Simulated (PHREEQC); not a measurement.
Part of a PHREEQC output (ion-association model, phreeqc.dat) (species under 1e-09 mol/kgw left out):

```
Initial solution 1.

-----------------------------Solution composition------------------------------

	Elements           Molality       Moles

	Ca                4.900e-02   4.900e-02
	Cl                2.380e-01   2.380e-01
	Na                1.410e-01   1.410e-01
	P                 4.800e-04   4.800e-04

----------------------------Description of solution----------------------------

                                       pH  =   7.534      Charge balance
                                       pe  =   4.000
    Specific Conductance (µS/cm,  25°C)  = 22522
                        Density (g/cm³)  =   1.00721
                               Volume (L)  =   1.00643
                        Activity of water  =   0.993
                 Ionic strength (mol/kgw)  =   2.872e-01
                       Mass of water (kg)  =   1.000e+00
                 Total alkalinity (eq/kg)  =   4.800e-04
                       Temperature (°C)  =  25.00
                  Electrical balance (eq)  =   6.656e-16
 Percent error, 100*(Cat-|An|)/(Cat+|An|)  =   0.00
                               Iterations  =  10
                                  Total H  = 1.110129e+02
                                  Total O  = 5.550814e+01

----------------------------Distribution of species----------------------------

                                               Log       Log       Log    mole V
   Species          Molality    Activity  Molality  Activity     Gamma  cm³/mol

   OH-             5.069e-07   3.434e-07    -6.295    -6.464    -0.169     -3.32
   H+              3.733e-08   2.926e-08    -7.428    -7.534    -0.106      0.00
   H2O             5.551e+01   9.927e-01     1.744    -0.003     0.000     18.07
Ca            4.900e-02
   Ca+2            4.869e-02   1.424e-02    -1.313    -1.847    -0.534    -17.08
   CaHPO4          2.665e-04   2.847e-04    -3.574    -3.546     0.029     (0)
   CaPO4-          3.179e-05   2.302e-05    -4.498    -4.638    -0.140     (0)
   CaH2PO4+        8.646e-06   6.262e-06    -5.063    -5.203    -0.140     (0)
   CaOH+           1.091e-07   8.016e-08    -6.962    -7.096    -0.134     (0)
Cl            2.380e-01
   Cl-             2.380e-01   1.639e-01    -0.623    -0.785    -0.162     18.54
Na            1.410e-01
   Na+             1.409e-01   1.032e-01    -0.851    -0.986    -0.136     -0.83
   NaHPO4-         1.013e-05   7.338e-06    -4.994    -5.134    -0.140     54.05
P             4.800e-04
   CaHPO4          2.665e-04   2.847e-04    -3.574    -3.546     0.029     (0)
   HPO4-2          1.392e-04   3.648e-05    -3.856    -4.438    -0.581      8.61
   CaPO4-          3.179e-05   2.302e-05    -4.498    -4.638    -0.140     (0)
   H2PO4-          2.374e-05   1.719e-05    -4.625    -4.765    -0.140     34.01
   NaHPO4-         1.013e-05   7.338e-06    -4.994    -5.134    -0.140     54.05
   CaH2PO4+        8.646e-06   6.262e-06    -5.063    -5.203    -0.140     (0)
   PO4-3           1.560e-08   5.621e-10    -7.807    -9.250    -1.443    -19.24

------------------------------Saturation indices-------------------------------

  Phase               SI** log IAP   log K(298 K,   1 atm)

  H2(g)           -23.12    -26.22   -3.10  H2
  H2O(g)           -1.51     -0.00    1.50  H2O
  Halite           -3.34     -1.77    1.57  NaCl
  Hydroxyapatite   11.01      7.58   -3.42  Ca5(PO4)3OH
  O2(g)           -37.06    -39.95   -2.89  O2

**For a gas, SI = log10(fugacity). Fugacity = pressure * phi / 1 atm.
  For ideal gases, phi = 1.
```

Problem. What share of the P does its main species hold, and what mean charge does dissolved P carry?

Solution. CaHPO4 holds 56 % of the P; over all its species the charge per P is -0.70.

Precipitation was switched off in this run. Saturation is exceeded, for instance for Hydroxyapatite; the values hold only as long as no solid forms. Species that the database lacks are ignored. Rows of some solids may be left out of the saturation table. The pe isn't typed and stays at its default of 4, so the indices of metals, sulfur and redox gases mean little.
